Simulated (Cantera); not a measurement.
Cantera with NASA thermochemical tables; ideal gases at 1 bar, condensed phases pure. Values are per mole of reaction as written; species without (g) are pure solids or liquids, kept so even where they would boil at 1 bar.

Task: Between 300 and 2923 K, where is each reaction favourable under standard conditions?
- 4 N(g) + 6 KHF2 = 3 H2(g) + 6 K(g) + 4 NF3(g)

Result: 
- 4 N(g) + 6 KHF2 = 3 H2(g) + 6 K(g) + 4 NF3(g): ΔG° is 3356 kJ at 300 K and 1530 kJ at 2923 K; it stays positive (K < 1). ΔH° is 3201 kJ and ΔS° 572 J/K at 2923 K.
